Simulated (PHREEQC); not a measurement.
Part of a PHREEQC output (ion-association model, wateq4f.dat) (species under 1e-09 mol/kgw left out):

```
Initial solution 1.

-----------------------------Solution composition------------------------------

	Elements           Molality       Moles

	Cl                1.000e-03   1.000e-03
	Cu(2)             9.700e-04   9.700e-04
	N(5)              1.940e-03   1.940e-03

----------------------------Description of solution----------------------------

                                       pH  =   3.030      Charge balance
                                       pe  =   4.000
                        Activity of water  =   1.000
                 Ionic strength (mol/kgw)  =   3.879e-03
                       Mass of water (kg)  =   1.000e+00
                 Total alkalinity (eq/kg)  =  -1.000e-03
                       Temperature (°C)  =  75.00
                  Electrical balance (eq)  =   1.568e-11
 Percent error, 100*(Cat-|An|)/(Cat+|An|)  =   0.00
                               Iterations  =   9
                                  Total H  = 1.110134e+02
                                  Total O  = 5.551204e+01

----------------------------Distribution of species----------------------------

                                               Log       Log       Log    mole V
   Species          Molality    Activity  Molality  Activity     Gamma  cm³/mol

   H+              1.000e-03   9.342e-04    -3.000    -3.030    -0.030      0.00
   H2O             5.551e+01   9.999e-01     1.744    -0.000     0.000     18.48
Cl            1.000e-03
   Cl-             9.845e-04   9.131e-04    -3.007    -3.039    -0.033     (0)
   CuCl+           1.543e-05   1.432e-05    -4.812    -4.844    -0.032     (0)
   CuCl2           1.115e-08   1.116e-08    -7.953    -7.952     0.000     (0)
Cu(2)         9.700e-04
   Cu+2            9.545e-04   7.160e-04    -3.020    -3.145    -0.125     (0)
   CuCl+           1.543e-05   1.432e-05    -4.812    -4.844    -0.032     (0)
   CuCl2           1.115e-08   1.116e-08    -7.953    -7.952     0.000     (0)
   CuOH+           8.258e-09   7.663e-09    -8.083    -8.116    -0.032     (0)
   Cu2(OH)2+2      2.432e-09   1.804e-09    -8.614    -8.744    -0.130     (0)
N(5)          1.940e-03
   NO3-            1.940e-03   1.798e-03    -2.712    -2.745    -0.033     (0)

------------------------------Saturation indices-------------------------------

  Phase               SI** log IAP   log K(348 K,   1 atm)

  Atacamite        -5.61     -0.24    5.37  Cu2(OH)3Cl
  Cu(OH)2          -4.12      2.91    7.03  Cu(OH)2
  Cu2(OH)3NO3      -7.36      0.05    7.41  Cu2(OH)3NO3
  H2(g)           -14.06    -17.39   -3.34  H2
  H2O(g)           -0.40     -0.00    0.40  H2O
  Melanothallite  -11.66     -9.22    2.43  CuCl2
  O2(g)           -40.67    -43.77   -3.10  O2
  Tenorite         -3.10      2.91    6.02  CuO

**For a gas, SI = log10(fugacity). Fugacity = pressure * phi / 1 atm.
  For ideal gases, phi = 1.
```

Task: What share of the Cu does its main species hold, and what mean charge does dissolved Cu carry?

Result: Cu+2 holds 98 % of the Cu; over all its species the charge per Cu is 1.98.

Precipitation was switched off in this run. Complexes and solids missing from the database can't appear. Constants without temperature data keep their 25 °C values here. Rows of some solids may be left out of the saturation table. The pe isn't typed and stays at its default of 4, so the indices of metals, sulfur and redox gases mean little. Solids whose constants lack an enthalpy keep their 25 °C log K in the table.
